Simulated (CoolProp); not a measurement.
The fluid at 216.7 K and 0.899 MPa (liquid) is heated at constant pressure to 308.7 K. The same conditions are run with several fluids, on thermodynamics alone (safety and materials aside).

Computed with CoolProp (reference Helmholtz-energy equation of state of each fluid (R1234yf: Lemmon 2022; nitrous oxide: Lemmon 2006; R115: Lemmon 2016; isobutane: Bücker 2006; R1123: Akasaka 2020)).

**Question.** Rank R1234yf, nitrous oxide, R115, isobutane, R1123 by heat (kJ/kg), highest first.

**Answer.** nitrous oxide (414), R1123 (286), R1234yf (254), isobutane (206), R115 (184)

| fluid | final phase | final density (kg/m³) |
|---|---|---|
| R1234yf | gas | 50.3 |
| nitrous oxide | gas | 16.1 |
| R115 | gas | 65.5 |
| isobutane | liquid | 538 |
| R1123 | gas | 31.7 |
